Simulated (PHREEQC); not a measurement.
PHREEQC input (ion-association model, wateq4f.dat):

```
SOLUTION 1
  temp 65
  units mmol/kgw
  pH 7 charge
  Cl 8.2
  Cu(2) 4.1
  N(5) 0.22
  B 2.9
END
```

Output (species under 1e-10 mol/kgw left out):

```
Initial solution 1.

-----------------------------Solution composition------------------------------

	Elements           Molality       Moles

	B                 2.900e-03   2.900e-03
	Cl                8.200e-03   8.200e-03
	Cu(2)             4.100e-03   4.100e-03
	N(5)              2.200e-04   2.200e-04

----------------------------Description of solution----------------------------

                                       pH  =   3.701      Charge balance
                                       pe  =   4.000
                        Activity of water  =   1.000
                 Ionic strength (mol/kgw)  =   1.194e-02
                       Mass of water (kg)  =   1.000e+00
                 Total alkalinity (eq/kg)  =  -2.200e-04
                       Temperature (°C)  =  65.00
                  Electrical balance (eq)  =   1.162e-12
 Percent error, 100*(Cat-|An|)/(Cat+|An|)  =   0.00
                               Iterations  =  10
                                  Total H  = 1.110214e+02
                                  Total O  = 5.551558e+01

----------------------------Distribution of species----------------------------

                                               Log       Log       Log    mole V
   Species          Molality    Activity  Molality  Activity     Gamma  cm³/mol

   H+              2.209e-04   1.990e-04    -3.656    -3.701    -0.045      0.00
   OH-             6.840e-10   6.048e-10    -9.165    -9.218    -0.053     (0)
   H2O             5.551e+01   9.997e-01     1.744    -0.000     0.000     18.37
B             2.900e-03
   H3BO3           2.900e-03   2.908e-03    -2.538    -2.536     0.001     (0)
   H2BO3-          1.818e-08   1.601e-08    -7.740    -7.796    -0.055     (0)
Cl            8.200e-03
   Cl-             7.908e-03   6.996e-03    -2.102    -2.155    -0.053     (0)
   CuCl+           2.887e-04   2.558e-04    -3.539    -3.592    -0.053     (0)
   CuCl2           1.403e-06   1.407e-06    -5.853    -5.852     0.001     (0)
Cu(2)         4.100e-03
   Cu+2            3.809e-03   2.416e-03    -2.419    -2.617    -0.198     (0)
   CuCl+           2.887e-04   2.558e-04    -3.539    -3.592    -0.053     (0)
   CuCl2           1.403e-06   1.407e-06    -5.853    -5.852     0.001     (0)
   Cu2(OH)2+2      3.466e-07   2.139e-07    -6.460    -6.670    -0.210     (0)
   CuOH+           1.370e-07   1.214e-07    -6.863    -6.916    -0.053     (0)
   Cu(OH)2         1.271e-09   1.275e-09    -8.896    -8.895     0.001     (0)
N(5)          2.200e-04
   NO3-            2.200e-04   1.941e-04    -3.658    -3.712    -0.054     (0)

------------------------------Saturation indices-------------------------------

  Phase               SI** log IAP   log K(338 K,   1 atm)

  Atacamite        -2.01      3.71    5.72  Cu2(OH)3Cl
  Cu(OH)2          -2.53      4.79    7.32  Cu(OH)2
  Cu2(OH)3NO3      -5.58      2.16    7.74  Cu2(OH)3NO3
  H2(g)           -15.40    -18.71   -3.30  H2
  H2O(g)           -0.60     -0.00    0.60  H2O
  Melanothallite   -9.59     -6.93    2.66  CuCl2
  O2(g)           -40.51    -43.59   -3.08  O2
  Tenorite         -1.51      4.79    6.30  CuO

**For a gas, SI = log10(fugacity). Fugacity = pressure * phi / 1 atm.
  For ideal gases, phi = 1.
```

Precipitation was switched off in this run. Away from 25 °C the constants follow the database's enthalpies or fits; those with neither stay at their 25 °C values. Rows of some solids may be left out of the saturation table. The pe isn't typed and stays at its default of 4, so the indices of metals, sulfur and redox gases mean little. Solids whose constants lack an enthalpy keep their 25 °C log K in the table.
